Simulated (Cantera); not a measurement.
Input: 1 mol Ti(OiPr)4, 0.16 mol CH4, 80 mol H2, 11 mol N2, equilibrated at 10000 Pa.

Equilibrium computed with Cantera from the NASA thermochemical tables; the gas is ideal and each condensed phase is pure. Candidate condensed phases: C, C6H6, C7H8, C8H18, H2O, Ti, TiC, TiN, TiO, TiO2, Ti2O3, Ti3O5, Ti4O7; 139 gas species. The feed counts by its element totals alone. TiC: taken at fixed stoichiometry. Rates play no part.

Problem. At 1277 °C, list the 6 most abundant gas species with their mole fractions, and the condensed phases.

Solution. H2 0.862, N2 0.100, CO 0.0366, HCN 0.000438, CH4 0.000151, H 9.25e-5. Condensed: C(graphite) + TiC(s).
